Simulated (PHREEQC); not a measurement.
PHREEQC input (ion-association model, wateq4f.dat):

```
SOLUTION 1
  temp 25
  units mol/kgw
  pH 7 charge
  Cl 0.037
  S(6) 0.44
  Li 0.56
  Na 0.32
END
```

Output (species under 1e-12 mol/kgw left out):

```
Initial solution 1.

-----------------------------Solution composition------------------------------

	Elements           Molality       Moles

	Cl                3.700e-02   3.700e-02
	Li                5.600e-01   5.600e-01
	Na                3.200e-01   3.200e-01
	S(6)              4.400e-01   4.400e-01

----------------------------Description of solution----------------------------

                                       pH  =   2.317      Charge balance
                                       pe  =   4.000
                        Activity of water  =   0.979
                 Ionic strength (mol/kgw)  =   1.004e+00
                       Mass of water (kg)  =   1.000e+00
                 Total alkalinity (eq/kg)  =  -3.700e-02
                       Temperature (°C)  =  25.00
                  Electrical balance (eq)  =  -1.761e-11
 Percent error, 100*(Cat-|An|)/(Cat+|An|)  =  -0.00
                               Iterations  =  10
                                  Total H  = 1.110494e+02
                                  Total O  = 5.726622e+01

----------------------------Distribution of species----------------------------

                                               Log       Log       Log    mole V
   Species          Molality    Activity  Molality  Activity     Gamma  cm³/mol

   H+              6.483e-03   4.817e-03    -2.188    -2.317    -0.129      0.00
   OH-             3.516e-12   2.035e-12   -11.454   -11.691    -0.237     (0)
   H2O             5.551e+01   9.793e-01     1.744    -0.009     0.000     18.07
Cl            3.700e-02
   Cl-             3.700e-02   2.217e-02    -1.432    -1.654    -0.222     (0)
Li            5.600e-01
   Li+             4.722e-01   3.179e-01    -0.326    -0.498    -0.172     (0)
   LiSO4-          8.780e-02   5.628e-02    -1.057    -1.250    -0.193     (0)
Na            3.200e-01
   Na+             2.618e-01   1.874e-01    -0.582    -0.727    -0.145     (0)
   NaSO4-          5.817e-02   3.808e-02    -1.235    -1.419    -0.184     (0)
S(6)          4.400e-01
   SO4-2           2.635e-01   4.055e-02    -0.579    -1.392    -0.813     (0)
   LiSO4-          8.780e-02   5.628e-02    -1.057    -1.250    -0.193     (0)
   NaSO4-          5.817e-02   3.808e-02    -1.235    -1.419    -0.184     (0)
   HSO4-           3.052e-02   1.899e-02    -1.515    -1.721    -0.206     (0)

------------------------------Saturation indices-------------------------------

  Phase               SI** log IAP   log K(298 K,   1 atm)

  H2(g)           -12.63    -15.78   -3.15  H2
  H2O(g)           -1.52     -0.01    1.51  H2O
  Halite           -3.96     -2.38    1.58  NaCl
  Mirabilite       -1.82     -2.94   -1.11  Na2SO4:10H2O
  O2(g)           -57.94    -60.83   -2.89  O2
  Thenardite       -2.67     -2.85   -0.18  Na2SO4

**For a gas, SI = log10(fugacity). Fugacity = pressure * phi / 1 atm.
  For ideal gases, phi = 1.
```

No solid was allowed to form. The ionic strength is past about 0.7 mol/kgw, beyond the range of this activity model, so the values are rough. Complexes and solids missing from the database can't appear. Rows of some solids may be left out of the saturation table. The pe isn't typed and stays at its default of 4, so the indices of metals, sulfur and redox gases mean little.
